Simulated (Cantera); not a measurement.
**Equilibrium for carbon deposition, reforming and gasification: C2H5OH + H2O + N2**

A closed system holds: 1 mol C2H5OH, a varied amount of H2O, 0.26 mol N2, at 848.15 K and 450 Pa.

Cantera equilibrium calculation (NASA polynomials, part measured and part estimated; ideal gas, pure solids and liquids). Candidate condensed phases: C, C6H6, C7H8, C8H18, H2O; 136 gas species. The numbers say what is thermodynamically allowed, not how fast it happens.

From 0.23 mol H2O to 0.95 mol H2O the condensed part is C(graphite). From 1.1 mol H2O to 1.3 mol H2O nothing is condensed. The main C-bearing gas is CO throughout.

| n(H2O) (mol) | x H2 | x CO | x N2 | x CO2 | x H2O | n C(graphite) |
|---|---|---|---|---|---|---|
| 0.23 | 0.685 | 0.246 | 0.0558 | 0.00619 | 0.00558 | 0.819 |
| 0.27 | 0.682 | 0.250 | 0.0549 | 0.00638 | 0.00564 | 0.781 |
| 0.31 | 0.679 | 0.253 | 0.0540 | 0.00656 | 0.00569 | 0.743 |
| 0.35 | 0.676 | 0.257 | 0.0531 | 0.00674 | 0.00575 | 0.705 |
| 0.41 | 0.672 | 0.262 | 0.0519 | 0.00700 | 0.00582 | 0.648 |
| 0.47 | 0.668 | 0.266 | 0.0507 | 0.00725 | 0.00589 | 0.591 |
| 0.54 | 0.664 | 0.272 | 0.0494 | 0.00754 | 0.00597 | 0.524 |
| 0.62 | 0.660 | 0.277 | 0.0480 | 0.00786 | 0.00605 | 0.449 |
| 0.72 | 0.654 | 0.284 | 0.0463 | 0.00824 | 0.00615 | 0.354 |
| 0.82 | 0.649 | 0.290 | 0.0448 | 0.00860 | 0.00623 | 0.259 |
| 0.95 | 0.643 | 0.297 | 0.0429 | 0.00904 | 0.00633 | 0.136 |
| 1.1 | 0.637 | 0.304 | 0.0410 | 0.0100 | 0.00681 | 0 |
| 1.3 | 0.636 | 0.278 | 0.0397 | 0.0265 | 0.0196 | 0 |
x: gas mole fraction; n: condensed amount in mol.
